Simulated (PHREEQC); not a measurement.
0.33 g of hydrous ferric oxide (600 m²/g; 0.2 weak and 0.005 strong sites per Fe, Dzombak-Morel constants, diffuse double layer) in 1 kg of water with 0.3 mol/kgw of an inert sodium salt and 0.0014 mol/kgw MgCl2, 1.4e-06 mol/kgw CaCl2 and 7e-06 mol/kgw PbCl2, at 25 °C; the pH is set by adding NaOH or the inert anion's acid. Oxygen is held at 0.21 atm. No CO2 enters from the air. No solid was allowed to form.

Model: ion-association model, wateq4f.dat, run in PHREEQC.

Question: Predict surface charge σ (C/m²), surface potential ψ (mV) at pH = 4, 5, 8, 8.5, 11.

Answer: 
```csv
pH,surface charge σ (C/m²),surface potential ψ (mV)
4,0.349,123
5,0.270,110
8,0.032,25
8.5,0.030,23
11,0.027,21
```

Along this series the solution becomes supersaturated in solids that the run did not let form, among them Brucite. Complexes and solids missing from the database can't appear. The oxide is taken as insoluble; below pH 4 it would dissolve.
